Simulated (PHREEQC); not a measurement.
PHREEQC input (Pitzer model, pitzer.dat):

```
SOLUTION 1
  temp 25
  units mol/kgw
  pH 7 charge
  S(6) 1
  Mg 1
  C(4) 0.044
  K 0.044
END
```

Output (species under 1e-10 mol/kgw left out):

```
Initial solution 1.

-----------------------------Solution composition------------------------------

	Elements           Molality       Moles

	C(4)              4.400e-02   4.400e-02
	K                 4.400e-02   4.400e-02
	Mg                1.000e+00   1.000e+00
	S(6)              1.000e+00   1.000e+00

----------------------------Description of solution----------------------------

                                       pH  =   6.991      Charge balance
                                       pe  =   4.000
    Specific Conductance (µS/cm,  25°C)  = 45604
                        Density (g/cm³)  =   1.11313
                               Volume (L)  =   1.01043
                        Activity of water  =   0.980
                 Ionic strength (mol/kgw)  =   4.043e+00
                       Mass of water (kg)  =   1.000e+00
                 Total alkalinity (eq/kg)  =   4.400e-02
                       Total CO2 (mol/kg)  =   4.400e-02
                       Temperature (°C)  =  25.00
                  Electrical balance (eq)  =   3.382e-11
 Percent error, 100*(Cat-|An|)/(Cat+|An|)  =   0.00
                               Iterations  =  19
                         Gamma iterations  =   5
                      Osmotic coefficient  =   0.53739
                         Density of water  =   0.99704
                                  Total H  = 1.110525e+02
                                  Total O  = 5.963627e+01

----------------------------Distribution of species----------------------------

                                                    MacInnes  MacInnes
                                MacInnes       Log       Log       Log    mole V
   Species          Molality    Activity  Molality  Activity     Gamma  cm³/mol

   OH-             5.307e-07   9.710e-08    -6.275    -7.013    -0.738      2.16
   H+              1.673e-07   1.022e-07    -6.777    -6.991    -0.214      0.00
   H2O             5.551e+01   9.800e-01     1.744    -0.009     0.000     18.07
C(4)          4.400e-02
   HCO3-           4.010e-02   1.435e-02    -1.397    -1.843    -0.446     33.30
   CO2             1.951e-03   3.282e-03    -2.710    -2.484     0.226     34.43
   CO3-2           1.232e-03   6.430e-06    -2.910    -5.192    -2.282      5.99
   MgCO3           7.151e-04   7.151e-04    -3.146    -3.146     0.000    -17.09
K             4.400e-02
   K+              4.400e-02   2.361e-02    -1.357    -1.627    -0.270     11.26
Mg            1.000e+00
   Mg+2            9.993e-01   1.312e-01    -0.000    -0.882    -0.882    -18.64
   MgCO3           7.151e-04   7.151e-04    -3.146    -3.146     0.000    -17.09
   MgOH+           4.460e-06   1.955e-06    -5.351    -5.709    -0.358     (0)
S(6)          1.000e+00
   SO4-2           1.000e+00   2.301e-02    -0.000    -1.638    -1.638     24.20
   HSO4-           3.314e-07   2.239e-07    -6.480    -6.650    -0.170     41.80

------------------------------Saturation indices-------------------------------

  Phase               SI** log IAP   log K(298 K,   1 atm)

  Arcanite         -3.01     -4.89   -1.88  K2SO4
  Brucite          -4.03    -14.91  -10.88  Mg(OH)2
  CO2(g)           -1.02     -2.48   -1.47  CO2
  Epsomite         -0.73     -2.58   -1.85  MgSO4:7H2O
  H2O(g)           -1.51     -0.01    1.50  H2O
  Hexahydrite      -1.00     -2.57   -1.57  MgSO4:6H2O
  Kalicinite       -3.87    -13.81   -9.94  KHCO3
  Kieserite        -2.26     -2.53   -0.27  MgSO4:H2O
  Leonhardite      -1.67     -2.56   -0.89  MgSO4:4H2O
  Leonite          -3.47     -7.45   -3.98  K2Mg(SO4)2:4H2O
  Magnesite         1.76     -6.07   -7.83  MgCO3
  Misenite        -55.62    -66.43  -10.81  K8H6(SO4)7
  Pentahydrite     -1.28     -2.56   -1.28  MgSO4:5H2O
  Schoenite        -3.14     -7.46   -4.33  K2Mg(SO4)2:6H2O

**For a gas, SI = log10(fugacity). Fugacity = pressure * phi / 1 atm.
  For ideal gases, phi = 1.
```

Precipitation was switched off in this run. The solution is supersaturated, for example in Magnesite (slow to form), so a real one may precipitate; this is no full list. Complexes and solids missing from the database can't appear. In brines, pH and single-ion activities rest on the MacInnes convention. Rows of some solids may be left out of the saturation table. The pe isn't typed and stays at its default of 4, so the indices of metals, sulfur and redox gases mean little.
